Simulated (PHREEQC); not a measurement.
PHREEQC input (ion-association model, phreeqc.dat):

```
SOLUTION 1
  temp 84
  units mol/kgw
  pH 7 charge
  F 0.02506
  N(-3) 0.011
  Si 0.00051
  B 0.22
  Cl 8.1e-05
END
```

Output (species under 1e-08 mol/kgw left out):

```
Initial solution 1.

-----------------------------Solution composition------------------------------

	Elements           Molality       Moles

	B                 2.200e-01   2.200e-01
	Cl                8.100e-05   8.100e-05
	F                 2.506e-02   2.506e-02
	N(-3)             1.100e-02   1.100e-02
	Si                5.100e-04   5.100e-04

----------------------------Description of solution----------------------------

                                       pH  =   3.687      Charge balance
                                       pe  =   4.000
    Specific Conductance (µS/cm,  84°C)  = 2416
                        Density (g/cm³)  =   0.97439
                               Volume (L)  =   1.04078
                        Activity of water  =   0.996
                 Ionic strength (mol/kgw)  =   1.123e-02
                       Mass of water (kg)  =   1.000e+00
                 Total alkalinity (eq/kg)  =  -1.414e-02
                       Temperature (°C)  =  84.00
                  Electrical balance (eq)  =  -3.225e-14
 Percent error, 100*(Cat-|An|)/(Cat+|An|)  =  -0.00
                               Iterations  =   7
                                  Total H  = 1.117077e+02
                                  Total O  = 5.615581e+01

----------------------------Distribution of species----------------------------

                                               Log       Log       Log    mole V
   Species          Molality    Activity  Molality  Activity     Gamma  cm³/mol

   H+              2.288e-04   2.057e-04    -3.641    -3.687    -0.046      0.00
   H2O             5.551e+01   9.960e-01     1.744    -0.002     0.000     18.59
B             2.200e-01
   H3BO3           2.105e-01   2.111e-01    -0.677    -0.676     0.001     41.86
   BF2(OH)2-       7.145e-03   6.320e-03    -2.146    -2.199    -0.053     (0)
   BF4-            1.122e-03   9.922e-04    -2.950    -3.003    -0.053     (0)
   BF3OH-          9.668e-04   8.551e-04    -3.015    -3.068    -0.053     (0)
   BF(OH)3-        2.341e-04   2.071e-04    -3.631    -3.684    -0.053     (0)
   H2BO3-          1.640e-06   1.450e-06    -5.785    -5.838    -0.053     (0)
Cl            8.100e-05
   Cl-             8.100e-05   7.155e-05    -4.092    -4.145    -0.054     17.28
F             2.506e-02
   BF2(OH)2-       7.145e-03   6.320e-03    -2.146    -2.199    -0.053     (0)
   F-              1.667e-03   1.471e-03    -2.778    -2.832    -0.054     -2.79
   HF              1.459e-03   1.463e-03    -2.836    -2.835     0.001     13.95
   BF4-            1.122e-03   9.922e-04    -2.950    -3.003    -0.053     (0)
   BF3OH-          9.668e-04   8.551e-04    -3.015    -3.068    -0.053     (0)
   BF(OH)3-        2.341e-04   2.071e-04    -3.631    -3.684    -0.053     (0)
   HF2-            1.030e-05   9.110e-06    -4.987    -5.040    -0.053     22.27
   SiF6-2          2.471e-07   1.533e-07    -6.607    -6.814    -0.207     42.12
N(-3)         1.100e-02
   NH4+            1.100e-02   9.667e-03    -1.959    -2.015    -0.056     17.89
   NH3             8.425e-07   8.447e-07    -6.074    -6.073     0.001     24.21
Si            5.100e-04
   H4SiO4          5.098e-04   5.111e-04    -3.293    -3.292     0.001     49.25
   SiF6-2          2.471e-07   1.533e-07    -6.607    -6.814    -0.207     42.12

------------------------------Saturation indices-------------------------------

  Phase               SI** log IAP   log K(357 K,   1 atm)

  Chalcedony       -0.31     -3.29   -2.98  SiO2
  H2(g)           -15.61    -18.74   -3.12  H2
  H2O(g)           -0.27     -0.00    0.26  H2O
  NH3(g)           -6.88     -6.07    0.81  NH3
  O2(g)           -35.91    -39.02   -3.11  O2
  Quartz           -0.03     -3.29   -3.26  SiO2
  SiO2(a)          -0.98     -3.29   -2.31  SiO2

**For a gas, SI = log10(fugacity). Fugacity = pressure * phi / 1 atm.
  For ideal gases, phi = 1.
```

No solid was allowed to form. Species that the database lacks are ignored. Away from 25 °C the constants follow the database's enthalpies or fits; those with neither stay at their 25 °C values. SiF6-2 is the database's only silicon fluoride. Real BF4- forms and hydrolyses slowly; the run takes it at equilibrium. Rows of some solids may be left out of the saturation table. The pe isn't typed and stays at its default of 4, so the indices of metals, sulfur and redox gases mean little. The printed conductance leaves out ions that have no diffusion coefficient in the database. Solids whose constants lack an enthalpy keep their 25 °C log K in the table.
